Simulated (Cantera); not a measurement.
Predominance diagram of Cu at 600 K against the partial pressures of O₂ and H₂O (log10, bar). Source: NASA polynomial tables (part measured, part estimated), evaluated in Cantera. Candidates: Cu(s), CuO(s), Cu(OH)₂(s), Cu₂O(s). Only these pure phases compete in this equilibrium. 

```
log p(H₂O) \ log p(O₂)
        columns: -45, -43, -41.1, -39.1, -37.2, -35.2, -33.3, -31.3, -29.3, -27.4, -25.4, -23.5, -21.5, -19.6, -17.6, -15.7, -13.7, -11.7, -9.8, -7.8, -5.9, -3.9, -2, 0
      1  A A A A B B B B B B B B C C C C C D D D D D D D
   -2.8  A B B B B B B B B B B B C C C C C D D D D D D D
   -6.6  B B B B B B B B B B B B C C C C C D D D D D D D
  -10.5  B B B B B B B B B B B B C C C C C D D D D D D D
  -14.3  B B B B B B B B B B B B C C C C C D D D D D D D
  -18.1  B B B B B B B B B B B B C C C C C D D D D D D D
  -21.9  B B B B B B B B B B B B C C C C C D D D D D D D
  -25.7  B B B B B B B B B B B B C C C C C D D D D D D D
  -29.5  B B B B B B B B B B B B C C C C C D D D D D D D
  -33.4  B B B B B B B B B B B B C C C C C D D D D D D D
  -37.2  B B B B B B B B B B B B C C C C C D D D D D D D
    -41  B B B B B B B B B B B B C C C C C D D D D D D D
```

A: out of reach (another gas would pass 10 bar, or a non-metal would condense); B: Cu(s); C: Cu₂O(s); D: CuO(s).
